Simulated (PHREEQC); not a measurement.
Dissolve 0.001 mol Na2HAsO4, 0.00027 mol H2SO4 and 0.25 mol FeCl3 per kg of water at 20 °C. Closed to the air; pH follows from the charge balance.

Computed with PHREEQC (ion-association model, wateq4f.dat).

Problem. Give the saturation index SI = log(IAP/K) of Jarosite-Na (NaFe3(SO4)2(OH)6), Halite (NaCl), Hematite (Fe2O3), Fe(OH)3(a) (Fe(OH)3), Goethite (FeOOH), Scorodite (FeAsO4:2H2O), before anything precipitates. Which could form?

Solution. Jarosite-Na -4.65; Halite -4.93; Hematite +10.17; Fe(OH)3(a) -1.62; Goethite +4.09; Scorodite -0.78. Supersaturated: Hematite, Goethite. (pH 1.93.)

Ionic strength above about 0.7 mol/kgw puts this run outside the model's range. The database's scorodite may be far more soluble than the real mineral, and it has no iron arsenate complexes; the constant wasn't checked at its source.

A positive SI says that a solid can form, not how fast.
